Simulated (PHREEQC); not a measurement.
PHREEQC input (ion-association model, phreeqc.dat):

```
SOLUTION 1
  temp 20
  units mmol/kgw
  pH 7 charge
  Cl 32.0306
  Cu(2) 16
  S(6) 0.13
  Fe(3) 0.0102
END
```

Output (species under 1e-10 mol/kgw left out):

```
Initial solution 1.

-----------------------------Solution composition------------------------------

	Elements           Molality       Moles

	Cl                3.203e-02   3.203e-02
	Cu(2)             1.600e-02   1.600e-02
	Fe(3)             1.020e-05   1.020e-05
	S(6)              1.300e-04   1.300e-04

----------------------------Description of solution----------------------------

                                       pH  =   3.631      Charge balance
                                       pe  =   4.000
    Specific Conductance (µS/cm,  20°C)  = 3103
                        Density (g/cm³)  =   1.00020
                               Volume (L)  =   1.00197
                        Activity of water  =   0.999
                 Ionic strength (mol/kgw)  =   4.719e-02
                       Mass of water (kg)  =   1.000e+00
                 Total alkalinity (eq/kg)  =  -2.804e-04
                       Temperature (°C)  =  20.00
                  Electrical balance (eq)  =   2.171e-17
 Percent error, 100*(Cat-|An|)/(Cat+|An|)  =   0.00
                               Iterations  =  10
                                  Total H  = 1.110127e+02
                                  Total O  = 5.550675e+01

----------------------------Distribution of species----------------------------

                                               Log       Log       Log    mole V
   Species          Molality    Activity  Molality  Activity     Gamma  cm³/mol

   H+              2.728e-04   2.338e-04    -3.564    -3.631    -0.067      0.00
   H2O             5.551e+01   9.992e-01     1.744    -0.000     0.000     18.05
Cl            3.203e-02
   Cl-             3.152e-02   2.583e-02    -1.501    -1.588    -0.087     18.07
   CuCl+           5.013e-04   4.117e-04    -3.300    -3.385    -0.086      2.20
   CuCl2           5.346e-06   5.405e-06    -5.272    -5.267     0.005     24.79
   FeCl+2          1.835e-07   8.702e-08    -6.736    -7.060    -0.324     (0)
   FeCl2+          1.421e-08   1.179e-08    -7.847    -7.928    -0.081     (0)
   CuCl3-          5.511e-10   4.526e-10    -9.259    -9.344    -0.086     (0)
Cu(2)         1.600e-02
   Cu+2            1.544e-02   7.598e-03    -1.811    -2.119    -0.308    -26.11
   CuCl+           5.013e-04   4.117e-04    -3.300    -3.385    -0.086      2.20
   CuSO4           5.311e-05   5.369e-05    -4.275    -4.270     0.005     12.42
   CuCl2           5.346e-06   5.405e-06    -5.272    -5.267     0.005     24.79
   CuOH+           3.953e-07   3.247e-07    -6.403    -6.489    -0.086     (0)
   Cu2(OH)2+2      5.985e-08   2.784e-08    -7.223    -7.555    -0.332     (0)
   Cu(OH)2         2.867e-09   2.899e-09    -8.543    -8.538     0.005     (0)
   CuCl3-          5.511e-10   4.526e-10    -9.259    -9.344    -0.086     (0)
Fe(3)         1.020e-05
   FeOH+2          5.655e-06   2.681e-06    -5.248    -5.572    -0.324     (0)
   Fe(OH)2+        3.755e-06   3.128e-06    -5.425    -5.505    -0.079     (0)
   Fe+3            5.251e-07   1.311e-07    -6.280    -6.882    -0.603     (0)
   FeCl+2          1.835e-07   8.702e-08    -6.736    -7.060    -0.324     (0)
   FeSO4+          5.549e-08   4.604e-08    -7.256    -7.337    -0.081     (0)
   FeCl2+          1.421e-08   1.179e-08    -7.847    -7.928    -0.081     (0)
   Fe2(OH)2+4      5.099e-09   2.387e-10    -8.293    -9.622    -1.330     (0)
   Fe(OH)3         1.365e-09   1.380e-09    -8.865    -8.860     0.005     (0)
S(6)          1.300e-04
   SO4-2           7.594e-05   3.585e-05    -4.120    -4.446    -0.326     14.47
   CuSO4           5.311e-05   5.369e-05    -4.275    -4.270     0.005     12.42
   HSO4-           8.869e-07   7.324e-07    -6.052    -6.135    -0.083     40.07
   FeSO4+          5.549e-08   4.604e-08    -7.256    -7.337    -0.081     (0)

------------------------------Saturation indices-------------------------------

  Phase               SI** log IAP   log K(293 K,   1 atm)

  Fe(OH)3(a)       -0.88      4.01    4.89  Fe(OH)3
  Goethite          4.83      4.01   -0.82  FeOOH
  H2(g)           -15.30    -18.39   -3.09  H2
  H2O(g)           -1.63     -0.00    1.63  H2O
  Hematite         11.64      8.02   -3.62  Fe2O3
  O2(g)           -54.39    -57.24   -2.85  O2

**For a gas, SI = log10(fugacity). Fugacity = pressure * phi / 1 atm.
  For ideal gases, phi = 1.
```

Precipitation was switched off in this run. The solution is supersaturated, for example in Hematite (slow to form), Goethite (slow to form), so a real one may precipitate; this is no full list. Rows of some solids may be left out of the saturation table. The pe isn't typed and stays at its default of 4, so the indices of metals, sulfur and redox gases mean little.
